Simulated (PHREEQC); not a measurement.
Dissolve 0.034 mol NiSO4, 0.00036 mol KCl and 0.012 mol NiCl2 per kg of water at 34 °C. Closed to the air; pH follows from the charge balance.

Computed with PHREEQC (ion-association model, wateq4f.dat).

```csv
quantity,before,after
pH,5.90,5.89
ionic strength (mol/kgw),0.111,0.156
Ni+2 (mol/kgw),0.0304,0.0326
NiSO4 (mol/kgw),0.0149,0.0116
NiCl+ (mol/kgw),0.000627,0.000605
SI of Morenosite (NiSO4:7H2O),-1.85,-1.95
```

### Question
Which change was made?
A. 0.018 mol/kgw SrBr2 added
B. KCl replaced by MnCl2 at the same molality
C. temperature from 34 to 45 °C
D. NiCl2 from 0.012 to 0.0132 mol/kgw
E. 0.00065 mol/kgw (CH3)4NCl added

### Answer
A, 0.018 mol/kgw SrBr2 added

No solid was allowed to form. Some of these states are supersaturated (in Celestite, for instance). In wateq4f.dat the enthalpy of Ni(OH)2 has the wrong sign, so its saturation index can't be trusted away from 25 °C.
